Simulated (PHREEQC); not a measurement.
Part of a PHREEQC output (ion-association model, phreeqc.dat) (species under 1e-09 mol/kgw left out):

```
Initial solution 1.

-----------------------------Solution composition------------------------------

	Elements           Molality       Moles

	Cl                9.200e-05   9.200e-05
	Cu(2)             7.300e-02   7.300e-02
	N(5)              1.460e-01   1.460e-01
	Na                3.800e-02   3.800e-02
	S(6)              1.900e-02   1.900e-02

----------------------------Description of solution----------------------------

                                       pH  =   4.134      Charge balance
                                       pe  =   4.000
    Specific Conductance (µS/cm,  25°C)  = 14657
                        Density (g/cm³)  =   1.01038
                               Volume (L)  =   1.00595
                        Activity of water  =   0.995
                 Ionic strength (mol/kgw)  =   2.372e-01
                       Mass of water (kg)  =   1.000e+00
                 Total alkalinity (eq/kg)  =  -9.200e-05
                       Temperature (°C)  =  25.00
                  Electrical balance (eq)  =  -2.338e-12
 Percent error, 100*(Cat-|An|)/(Cat+|An|)  =  -0.00
                               Iterations  =   9
                                  Total H  = 1.110126e+02
                                  Total O  = 5.602024e+01

----------------------------Distribution of species----------------------------

                                               Log       Log       Log    mole V
   Species          Molality    Activity  Molality  Activity     Gamma  cm³/mol

   H+              9.290e-05   7.349e-05    -4.032    -4.134    -0.102      0.00
   H2O             5.551e+01   9.955e-01     1.744    -0.002     0.000     18.07
Cl            9.200e-05
   Cl-             8.737e-05   6.141e-05    -4.059    -4.212    -0.153     18.49
   CuCl+           4.629e-06   3.266e-06    -5.334    -5.486    -0.151      1.20
Cu(2)         7.300e-02
   Cu+2            6.350e-02   1.976e-02    -1.197    -1.704    -0.507    -25.70
   CuSO4           9.473e-03   1.000e-02    -2.024    -2.000     0.024     13.09
   Cu2(OH)2+2      1.045e-05   3.135e-06    -4.981    -5.504    -0.523     (0)
   CuCl+           4.629e-06   3.266e-06    -5.334    -5.486    -0.151      1.20
   CuOH+           3.794e-06   2.677e-06    -5.421    -5.572    -0.151     (0)
   Cu(OH)2         7.173e-08   7.576e-08    -7.144    -7.121     0.024     (0)
N(5)          1.460e-01
   NO3-            1.460e-01   9.920e-02    -0.836    -1.003    -0.168     29.94
Na            3.800e-02
   Na+             3.753e-02   2.777e-02    -1.426    -1.556    -0.131     -0.88
   NaSO4-          4.690e-04   3.451e-04    -3.329    -3.462    -0.133     17.94
S(6)          1.900e-02
   CuSO4           9.473e-03   1.000e-02    -2.024    -2.000     0.024     13.09
   SO4-2           9.034e-03   2.480e-03    -2.044    -2.606    -0.562     16.23
   NaSO4-          4.690e-04   3.451e-04    -3.329    -3.462    -0.133     17.94
   HSO4-           2.394e-05   1.772e-05    -4.621    -4.752    -0.131     40.69

------------------------------Saturation indices-------------------------------

  Phase               SI** log IAP   log K(298 K,   1 atm)

  H2(g)           -16.32    -19.42   -3.10  H2
  H2O(g)           -1.50     -0.00    1.50  H2O
  Halite           -7.34     -5.77    1.57  NaCl
  O2(g)           -50.66    -53.55   -2.89  O2

**For a gas, SI = log10(fugacity). Fugacity = pressure * phi / 1 atm.
  For ideal gases, phi = 1.
```

Question: What share of the Cu does its main species hold, and what mean charge does dissolved Cu carry?

Answer: Cu+2 holds 87 % of the Cu; over all its species the charge per Cu is 1.74.

Precipitation was switched off in this run. Complexes and solids missing from the database can't appear. Rows of some solids may be left out of the saturation table. The pe isn't typed and stays at its default of 4, so the indices of metals, sulfur and redox gases mean little.
